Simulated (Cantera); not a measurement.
Predominance diagram of Fe at 327 °C against the partial pressures of O2 and Cl2 (log10, bar). Standard-state values (1 bar) from the NASA 1993 polynomials, evaluated with Cantera. Candidates: Fe(α), FeCl2(s), FeCl3(l), FeO(s), Fe2O3(s), Fe3O4(s). Only these pure phases compete in this equilibrium. FeO: taken at fixed stoichiometry. Not in the tables: FeOCl.

```
log p(Cl2) \ log p(O2)
        columns: -53, -49.2, -45.4, -41.6, -37.9, -34.1, -30.3, -26.5, -22.7, -18.9, -15.1, -11.4, -7.6, -3.8, 0
      1  A A A A A A A A A A A A A B B
   -2.2  C C C C C C C C C C C C B B B
   -5.3  C C C C C C C C C C C B B B B
   -8.5  C C C C C C C C C B B B B B B
  -11.6  C C C C C C C C B B B B B B B
  -14.8  C C C C C C C B B B B B B B B
  -17.9  C C C C C C D B B B B B B B B
  -21.1  C C C C C D D B B B B B B B B
  -24.2  E E E E D D D B B B B B B B B
  -27.4  E E E E D D D B B B B B B B B
  -30.5  E E E E D D D B B B B B B B B
  -33.7  E E E E D D D B B B B B B B B
  -36.8  E E E E D D D B B B B B B B B
    -40  E E E E D D D B B B B B B B B
```

A: FeCl3(l); B: Fe2O3(s); C: FeCl2(s); D: Fe3O4(s); E: Fe(α).
